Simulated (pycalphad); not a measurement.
All values are pycalphad results on the COST 507 light-alloy database (1999) (1 atm), not direct measurements. These are 1990s assessments: newer ones move some temperatures and phases.

Molar enthalpy of Al-80.44Si (wt.%) in equilibrium (SER reference):

```json
[
 {"T (K)": "2350", "H (kJ/mol)": "96.77", "phases": "liquid"},
 {"T (K)": "2200", "H (kJ/mol)": "92.55", "phases": "liquid"},
 {"T (K)": "2050", "H (kJ/mol)": "88.33", "phases": "liquid"},
 {"T (K)": "1900", "H (kJ/mol)": "84.12", "phases": "liquid"},
 {"T (K)": "1750", "H (kJ/mol)": "79.90", "phases": "liquid"},
 {"T (K)": "1675", "H (kJ/mol)": "77.79", "phases": "liquid"},
 {"T (K)": "1600", "H (kJ/mol)": "75.67", "phases": "liquid"},
 {"T (K)": "1450", "H (kJ/mol)": "47.89", "phases": "liquid + diamond (Si)"},
 {"T (K)": "1300", "H (kJ/mol)": "36.00", "phases": "diamond (Si) + liquid"},
 {"T (K)": "1150", "H (kJ/mol)": "28.27", "phases": "diamond (Si) + liquid"},
 {"T (K)": "1000", "H (kJ/mol)": "22.11", "phases": "diamond (Si) + liquid"},
 {"T (K)": "850", "H (kJ/mol)": "13.67", "phases": "diamond (Si) + fcc"},
 {"T (K)": "775", "H (kJ/mol)": "11.60", "phases": "diamond (Si) + fcc"},
 {"T (K)": "700", "H (kJ/mol)": "9.61", "phases": "diamond (Si) + fcc"},
 {"T (K)": "550", "H (kJ/mol)": "5.81", "phases": "diamond (Si) + fcc"}
]
```

Cooling from 1600 K to 850 K, across the freezing range, releases 62.0 kJ/mol, or 2230 J/g. The slope is 28 J/(mol K) in the liquid and 28 J/(mol K) just below the solidus, where it includes any heat of precipitation. Liquidus 1581 K, solidus 850 K. Changes were sought between steps of 75 K, so a narrower field can be missed.
